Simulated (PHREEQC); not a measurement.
PHREEQC input (ion-association model, wateq4f.dat):

```
SOLUTION 1
  temp 25
  units mmol/kgw
  pH 7 charge
  S(-2) 1.25
  Na 2.5
  C(4) 1 CO2(g) -2
END
```

Output (species under 1e-08 mol/kgw left out):

```
Initial solution 1.

-----------------------------Solution composition------------------------------

	Elements           Molality       Moles

	C(4)              2.122e-03   2.122e-03  Equilibrium with CO2(g)
	Na                2.500e-03   2.500e-03
	S(-2)             1.250e-03   1.250e-03

----------------------------Description of solution----------------------------

                                       pH  =   7.046      Charge balance
                                       pe  =   4.000
                        Activity of water  =   1.000
                 Ionic strength (mol/kgw)  =   2.499e-03
                       Mass of water (kg)  =   1.000e+00
                 Total alkalinity (eq/kg)  =   2.500e-03
                       Total CO2 (mol/kg)  =   2.122e-03
                       Temperature (°C)  =  25.00
                  Electrical balance (eq)  =  -1.459e-17
 Percent error, 100*(Cat-|An|)/(Cat+|An|)  =  -0.00
                               Iterations  =   5
                                  Total H  = 1.110160e+02
                                  Total O  = 5.551224e+01

----------------------------Distribution of species----------------------------

                                               Log       Log       Log    mole V
   Species          Molality    Activity  Molality  Activity     Gamma  cm³/mol

   OH-             1.177e-07   1.114e-07    -6.929    -6.953    -0.024     (0)
   H+              9.458e-08   8.986e-08    -7.024    -7.046    -0.022      0.00
   H2O             5.551e+01   9.999e-01     1.744    -0.000     0.000     18.07
C(4)          2.122e-03
   HCO3-           1.778e-03   1.685e-03    -2.750    -2.773    -0.023     (0)
   CO2             3.403e-04   3.405e-04    -3.468    -3.468     0.000     (0)
   NaHCO3          2.239e-06   2.241e-06    -5.650    -5.650     0.000     (0)
   CO3-2           1.091e-06   8.793e-07    -5.962    -6.056    -0.094     (0)
   NaCO3-          4.087e-08   3.872e-08    -7.389    -7.412    -0.023     (0)
Na            2.500e-03
   Na+             2.498e-03   2.365e-03    -2.602    -2.626    -0.024     (0)
   NaHCO3          2.239e-06   2.241e-06    -5.650    -5.650     0.000     (0)
   NaCO3-          4.087e-08   3.872e-08    -7.389    -7.412    -0.023     (0)
S(-2)         1.250e-03
   HS-             7.172e-04   6.785e-04    -3.144    -3.168    -0.024     (0)
   H2S             5.328e-04   5.331e-04    -3.273    -3.273     0.000     (0)

------------------------------Saturation indices-------------------------------

  Phase               SI** log IAP   log K(298 K,   1 atm)

  CO2(g)           -2.00     -3.47   -1.47  CO2
  H2(g)           -22.09    -25.24   -3.15  H2
  H2O(g)           -1.51     -0.00    1.51  H2O
  H2S(g)           -2.28     -3.27   -1.00  H2S
  Nahcolite        -4.85     -5.40   -0.55  NaHCO3
  Natron          -10.00    -11.31   -1.31  Na2CO3:10H2O
  O2(g)           -39.00    -41.89   -2.89  O2
  Sulfur           13.99     -1.04  -15.03  S
  Thermonatrite   -11.43    -11.31    0.12  Na2CO3:H2O
  Trona           -15.91    -16.71   -0.80  NaHCO3:Na2CO3:2H2O

**For a gas, SI = log10(fugacity). Fugacity = pressure * phi / 1 atm.
  For ideal gases, phi = 1.
```

No solid was allowed to form. Complexes and solids missing from the database can't appear. The polysulfide entries of wateq4f.dat were taken out for this run. Rows of some solids may be left out of the saturation table. The pe isn't typed and stays at its default of 4, so the indices of metals, sulfur and redox gases mean little.
